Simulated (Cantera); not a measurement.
What does this Cantera script print?

```python
import numpy as np
import cantera as ct

gas_names = """
    NH3 N
""".split()
cond_names = """
    CsCL(a) CsCL(b) CsCL(L) NH4CL(a) NH4CL(b) Cs(cr) Cs(L)
""".split()


# ... load() reads the species with a 1 bar reference pressure and builds the phases ...
species = {s.name: s for s in load("nasa_gas.yaml", gas_names) + load("nasa_condensed.yaml", cond_names)}
# Each term lists the table entries of one substance; the one whose range holds T is used.
reactions = {
    '4 NH3(g) + 3 CsCl = 3 NH4Cl + N(g) + 3 Cs':
        [(-4, ['NH3']), (-3, ['CsCL(a)', 'CsCL(b)', 'CsCL(L)']), (3, ['NH4CL(a)', 'NH4CL(b)']), (1, ['N']), (3, ['Cs(cr)', 'Cs(L)'])],
}


def pick(names, T):
    return next(species[n] for n in names if species[n].thermo.min_temp <= T <= species[n].thermo.max_temp)


results = []
for label, terms in reactions.items():
    print(label)
    print("     T/K   dH/kJ  dS/(J/K)   dG/kJ   log10 K")
    for T in [625, 650, 675, 700, 725, 750, 775]:
        used = [(nu, pick(names, T)) for nu, names in terms]
        dH = sum(nu * s.thermo.h(T) for nu, s in used) / 1e6
        dS = sum(nu * s.thermo.s(T) for nu, s in used) / 1e3
        dG = dH - T * dS / 1e3
        logK = -dG * 1e6 / (ct.gas_constant * T * np.log(10))
        results.append((label, T, dH, dS, dG, logK, [s.name for _, s in used]))
        print(f"{T:8g} {dH:8.1f} {dS:8.1f} {dG:8.1f} {logK:8.2f}")
```

Result:

```
4 NH3(g) + 3 CsCl = 3 NH4Cl + N(g) + 3 Cs
     T/K   dH/kJ  dS/(J/K)   dG/kJ   log10 K
     625   1084.1   -275.5   1256.3  -105.00
     650   1085.7   -273.1   1263.2  -101.51
     675   1087.3   -270.6   1270.0   -98.27
     700   1089.0   -268.1   1276.7   -95.27
     725   1090.8   -265.6   1283.4   -92.46
     750   1081.4   -278.3   1290.1   -89.85
     775   1083.3   -275.8   1297.0   -87.42
```

Source: NASA polynomial tables (part measured, part estimated), evaluated in Cantera. Condensed species are held in their standard states even where they would react or evaporate.
